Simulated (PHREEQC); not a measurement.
**Brine**

Make-up at 25 °C: 0.44 mol Na2SO4, 0.44 mol MnCl2 and 0.21 mol NaCl per kg of water. Closed to the air; pH follows from the charge balance.

Equilibrium calculation in PHREEQC: acid-base model without metal-ligand complexes, phreeqc.dat.

Problem. Give the saturation index SI = log(IAP/K) of Pyrochroite (Mn(OH)2), Halite (NaCl), before anything precipitates. Which could form?

Solution. Pyrochroite -4.21; Halite -1.76. All of them are undersaturated. (pH 6.09.)

Ionic strength above about 0.7 mol/kgw puts this run outside the model's range.

A positive SI says that a solid can form, not how fast.
